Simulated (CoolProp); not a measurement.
A single-stage vapour-compression cycle with R1234ze(Z): evaporating at 310.15 K (dew point), condensing at 365.15 K (bubble point), superheat 8 K, subcooling 0 K, compressor efficiency 0.6, no pressure losses. Each further row changes one setting.

Model: reference Helmholtz-energy equation of state, Akasaka 2019, in CoolProp.

| case | cooling COP | pressure ratio | discharge temperature (K) | refrigerating effect (kJ/kg) | volumetric capacity (kJ/m³) |
|---|---|---|---|---|---|
| as stated | 2.48 | 4.29 | 387.4 | 128 | 1600 |
| evaporating temperature 315.15 K | 2.85 | ? | ? | ? | ? |
| condensing temperature 360.15 K | 2.85 | 3.83 | 381.8 | 136 | 1690 |
| subcooling 5 K | ? | 4.29 | 387.4 | 136 | 1690 |
| superheat 18 K | 2.54 | 4.29 | 397.6 | 138 | ? |
| compressor efficiency 0.5 | 2.07 | 4.29 | ? | 128 | 1600 |

Q: Complete the blanks.

A: 
- evaporating temperature 315.15 K, pressure ratio: 3.68
- evaporating temperature 315.15 K, discharge temperature (K): 385.6
- evaporating temperature 315.15 K, refrigerating effect (kJ/kg): 132
- evaporating temperature 315.15 K, volumetric capacity (kJ/m³): 1900
- subcooling 5 K, cooling COP: 2.63
- superheat 18 K, volumetric capacity (kJ/m³): 1640
- compressor efficiency 0.5, discharge temperature (K): 396.2
